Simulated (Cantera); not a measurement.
An isothermal, constant-pressure homogeneous reactor starts with 1.68 % C2H4, 5.13 % O2, 93.2 % N2, at 900 K and 9.87 atm.

Computed with Cantera and GRI-Mech 3.0 (53 species, 325 reactions). GRI-Mech 3.0 was tuned for natural gas; its chemistry of ethylene as a main component is partial and can be far from experiment. Below about 1000 K GRI-Mech 3.0 lacks low-temperature oxidation paths. The temperature is held fixed by assumption; the heat of reaction is taken as removed at once.

Q: Predict: x(C2H4) at 30.0 s; x(O2) at 30.0 s.

A: 
```json
{
  "x(C2H4) at 30.0 s": "2.34e-8 (gas-phase equilibrium <1e-12)",
  "x(O2) at 30.0 s": "0.00248 (gas-phase equilibrium 0.000932)"
}
```
